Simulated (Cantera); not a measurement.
Feed: 1 mol CCl₄, 0.57 mol H₂, equilibrated at 2448 K and 25.5 Torr.

These are equilibrium values from Cantera (NASA tables, ideal gas, pure condensed phases), not measurements of a reactor. Candidate condensed phases: C, C₆H₆, C₇H₈, C₈H₁₈; 91 gas species. The numbers say what is thermodynamically allowed, not how fast it happens.

Base state: Cl 0.715, HCl 0.279, H 0.00323, Cl₂ 0.00193, H₂ 0.000898, C₂HCl 2.54e-5, C₂Cl₂ 1.29e-5 (mole fractions); condensed: C(graphite).

What changes in the equilibrium state with this change: temperature from 2448 K to 600 K?


```tsv
species	before	after
HCl	0.279	0.476
Cl₂	0.00193	0.452
CCl₄	<1e-9	0.0725
Cl	0.715	7.13e-8
H	0.00323	<1e-9
H₂	0.000898	<1e-9
C(graphite), mol	1.000	0.826
```
Gases not in the tables: chlorinated aromatics.
